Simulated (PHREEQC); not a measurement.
Part of a PHREEQC output (ion-association model, phreeqc.dat) (species under 1e-09 mol/kgw left out):

```
Initial solution 1.

-----------------------------Solution composition------------------------------

	Elements           Molality       Moles

	C(4)              6.700e-02   6.700e-02
	K                 2.100e-01   2.100e-01
	Na                1.340e-01   1.340e-01

----------------------------Description of solution----------------------------

                                       pH  =  12.978      Charge balance
                                       pe  =   4.000
    Specific Conductance (µS/cm,  30°C)  = 55616
                        Density (g/cm³)  =   1.01317
                               Volume (L)  =   1.00564
                        Activity of water  =   0.990
                 Ionic strength (mol/kgw)  =   3.585e-01
                       Mass of water (kg)  =   1.000e+00
                 Total alkalinity (eq/kg)  =   3.440e-01
                       Total CO2 (mol/kg)  =   6.700e-02
                       Temperature (°C)  =  30.00
                  Electrical balance (eq)  =  -5.937e-10
 Percent error, 100*(Cat-|An|)/(Cat+|An|)  =  -0.00
                               Iterations  =   9
                                  Total H  = 1.112225e+02
                                  Total O  = 5.591725e+01

----------------------------Distribution of species----------------------------

                                               Log       Log       Log    mole V
   Species          Molality    Activity  Molality  Activity     Gamma  cm³/mol

   OH-             2.100e-01   1.380e-01    -0.678    -0.860    -0.182     -3.00
   H2O             5.551e+01   9.899e-01     1.744    -0.004     0.000     18.09
C(4)          6.700e-02
   CO3-2           4.072e-02   1.030e-02    -1.390    -1.987    -0.597     -2.67
   NaCO3-          2.625e-02   1.913e-02    -1.581    -1.718    -0.137      1.64
   HCO3-           2.967e-05   2.105e-05    -4.528    -4.677    -0.149     26.35
   NaHCO3          8.248e-07   8.957e-07    -6.084    -6.048     0.036      1.80
K             2.100e-01
   K+              2.100e-01   1.397e-01    -0.678    -0.855    -0.177      9.62
Na            1.340e-01
   Na+             1.077e-01   7.782e-02    -0.968    -1.109    -0.141     -0.53
   NaCO3-          2.625e-02   1.913e-02    -1.581    -1.718    -0.137      1.64
   NaHCO3          8.248e-07   8.957e-07    -6.084    -6.048     0.036      1.80

------------------------------Saturation indices-------------------------------

  Phase               SI** log IAP   log K(303 K,   1 atm)

  CO2(g)           -9.80    -11.32   -1.52  CO2
  H2(g)           -34.01    -37.13   -3.11  H2
  H2O(g)           -1.38     -0.00    1.38  H2O
  O2(g)           -13.62    -16.55   -2.93  O2

**For a gas, SI = log10(fugacity). Fugacity = pressure * phi / 1 atm.
  For ideal gases, phi = 1.
```

**Question.** What share of the C does its main species hold, and what mean charge does dissolved C carry?

**Answer.** CO3-2 holds 61 % of the C; over all its species the charge per C is -1.61.

No solid was allowed to form. Species that the database lacks are ignored. Rows of some solids may be left out of the saturation table. The pe isn't typed and stays at its default of 4, so the indices of metals, sulfur and redox gases mean little.
